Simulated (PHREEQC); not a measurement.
Part of a PHREEQC output (ion-association model, wateq4f.dat) (species under 1e-09 mol/kgw left out):

```
Initial solution 1.

-----------------------------Solution composition------------------------------

	Elements           Molality       Moles

	Al                3.000e-02   3.000e-02
	C(4)              1.100e-03   1.100e-03
	Cu(2)             4.200e-04   4.200e-04
	K                 2.200e-03   2.200e-03
	N(5)              9.000e-02   9.000e-02
	S(6)              4.200e-04   4.200e-04

----------------------------Description of solution----------------------------

                                       pH  =   4.239      Charge balance
                                       pe  =   4.000
                        Activity of water  =   0.998
                 Ionic strength (mol/kgw)  =   1.752e-01
                       Mass of water (kg)  =   1.000e+00
                 Total alkalinity (eq/kg)  =   2.200e-03
                       Total CO2 (mol/kg)  =   1.100e-03
                       Temperature (°C)  =  25.00
                  Electrical balance (eq)  =   5.169e-15
 Percent error, 100*(Cat-|An|)/(Cat+|An|)  =   0.00
                               Iterations  =  12
                                  Total H  = 1.110148e+02
                                  Total O  = 5.578237e+01

----------------------------Distribution of species----------------------------

                                               Log       Log       Log    mole V
   Species          Molality    Activity  Molality  Activity     Gamma  cm³/mol

   H+              7.184e-05   5.767e-05    -4.144    -4.239    -0.095      0.00
   H2O             5.551e+01   9.979e-01     1.744    -0.001     0.000     18.07
Al            3.000e-02
   Al+3            2.751e-02   3.809e-03    -1.561    -2.419    -0.859     (0)
   AlOH+2          2.023e-03   6.547e-04    -2.694    -3.184    -0.490     (0)
   AlSO4+          3.488e-04   2.574e-04    -3.457    -3.589    -0.132     (0)
   Al(OH)2+        1.177e-04   8.879e-05    -3.929    -4.052    -0.123     (0)
   Al(SO4)2-       2.358e-07   1.740e-07    -6.628    -6.759    -0.132     (0)
   Al(OH)3         2.174e-07   2.264e-07    -6.663    -6.645     0.018     (0)
   Al(OH)4-        1.000e-08   7.384e-09    -8.000    -8.132    -0.132     (0)
   AlHSO4+2        4.113e-09   1.316e-09    -8.386    -8.881    -0.495     (0)
C(4)          1.100e-03
   CO2             1.088e-03   1.132e-03    -2.964    -2.946     0.018     (0)
   HCO3-           1.156e-05   8.715e-06    -4.937    -5.060    -0.123     (0)
   CuHCO3+         8.276e-07   6.225e-07    -6.082    -6.206    -0.124     (0)
   CuCO3           5.210e-09   5.424e-09    -8.283    -8.266     0.018     (0)
Cu(2)         4.200e-04
   Cu+2            4.185e-04   1.425e-04    -3.378    -3.846    -0.468     (0)
   CuHCO3+         8.276e-07   6.225e-07    -6.082    -6.206    -0.124     (0)
   CuSO4           5.973e-07   6.219e-07    -6.224    -6.206     0.018     (0)
   CuOH+           3.386e-08   2.466e-08    -7.470    -7.608    -0.138     (0)
   CuCO3           5.210e-09   5.424e-09    -8.283    -8.266     0.018     (0)
K             2.200e-03
   K+              2.200e-03   1.588e-03    -2.658    -2.799    -0.141     (0)
   KSO4-           3.162e-07   2.385e-07    -6.500    -6.622    -0.123     (0)
N(5)          9.000e-02
   NO3-            9.000e-02   6.355e-02    -1.046    -1.197    -0.151     (0)
S(6)          4.200e-04
   AlSO4+          3.488e-04   2.574e-04    -3.457    -3.589    -0.132     (0)
   SO4-2           6.965e-05   2.137e-05    -4.157    -4.670    -0.513     (0)
   CuSO4           5.973e-07   6.219e-07    -6.224    -6.206     0.018     (0)
   KSO4-           3.162e-07   2.385e-07    -6.500    -6.622    -0.123     (0)
   Al(SO4)2-       2.358e-07   1.740e-07    -6.628    -6.759    -0.132     (0)
   HSO4-           1.624e-07   1.198e-07    -6.790    -6.921    -0.132     (0)
   AlHSO4+2        4.113e-09   1.316e-09    -8.386    -8.881    -0.495     (0)

------------------------------Saturation indices-------------------------------

  Phase               SI** log IAP   log K(298 K,   1 atm)

  Al(OH)3(a)       -0.50     10.30   10.80  Al(OH)3
  AlumK            -9.40    -14.57   -5.17  KAl(SO4)2:12H2O
  Alunite           7.43      6.03   -1.40  KAl3(SO4)2(OH)6
  Antlerite        -7.55      0.74    8.29  Cu3(OH)4SO4
  Azurite          -8.45     -4.70    3.75  Cu3(OH)2(CO3)2
  Basaluminite      5.33     28.03   22.70  Al4(OH)10SO4
  Boehmite          1.71     10.30    8.58  AlOOH
  Brochantite      -9.97      5.37   15.34  Cu4(OH)6SO4
  Chalcanthite     -5.88     -8.52   -2.64  CuSO4:5H2O
  CO2(g)           -1.48     -2.95   -1.47  CO2
  Cu(OH)2          -4.01      4.63    8.64  Cu(OH)2
  Cu2(OH)3NO3      -5.41      3.83    9.24  Cu2(OH)3NO3
  CuCO3            -5.37    -15.00   -9.63  CuCO3
  CuOCuSO4        -15.42     -3.89   11.53  CuO:CuSO4
  CuSO4           -11.53     -8.52    3.01  CuSO4
  Diaspore          3.42     10.30    6.88  AlOOH
  Gibbsite          2.19     10.30    8.11  Al(OH)3
  H2(g)           -16.48    -19.63   -3.15  H2
  H2O(g)           -1.51     -0.00    1.51  H2O
  Jurbanite         0.38     -2.85   -3.23  AlOHSO4
  Langite         -11.42      5.37   16.79  Cu4(OH)6SO4:H2O
  Malachite        -5.19     -0.04    5.15  Cu2(OH)2CO3
  O2(g)           -50.23    -53.13   -2.89  O2
  Tenorite         -2.99      4.63    7.62  CuO

**For a gas, SI = log10(fugacity). Fugacity = pressure * phi / 1 atm.
  For ideal gases, phi = 1.
```

Question: What share of the C does its main species hold, and what mean charge does dissolved C carry?

Answer: CO2 holds 99 % of the C; over all its species the charge per C is -0.01.

This is a speciation only: nothing precipitates in the calculation. Saturation is exceeded, for instance for Basaluminite, Boehmite (slow to form); the values hold only as long as no solid forms. Rows of some solids may be left out of the saturation table. The pe isn't typed and stays at its default of 4, so the indices of metals, sulfur and redox gases mean little.
